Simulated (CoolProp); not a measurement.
A simple Rankine cycle with isopentane: condensing at 293.15 K, boiler at 2.23 MPa, turbine inlet 435.9 K, turbine efficiency 0.8, pump efficiency 0.6, no recuperator. Each further row changes one setting.

Computed with CoolProp (reference Helmholtz-energy equation of state, Lemmon 2006). It is a short technical equation, of lower accuracy than the large ones.

```csv
case,thermal efficiency (%),net work (kJ/kg),heat in (kJ/kg),turbine exit temperature (K),volume ratio over the turbine
as stated,17.6,97.9,557,354.4,(withheld)
turbine inlet 455.9 K,17.5,108,618,(withheld),34.0
condensing temperature 285.15 K,(withheld),107,575,349.2,(withheld)
boiler pressure 1.56 MPa,16.4,96.4,(withheld),(withheld),22.2
turbine efficiency 0.7,15.2,84.9,557,361.0,(withheld)
```

### Question
What belongs in the gaps?

### Answer

- as stated, volume ratio over the turbine: 38.1
- turbine inlet 455.9 K, turbine exit temperature (K): 380.1
- condensing temperature 285.15 K, thermal efficiency (%): 18.6
- condensing temperature 285.15 K, volume ratio over the turbine: 51.1
- boiler pressure 1.56 MPa, heat in (kJ/kg): 589
- boiler pressure 1.56 MPa, turbine exit temperature (K): 371.4
- turbine efficiency 0.7, volume ratio over the turbine: 38.9
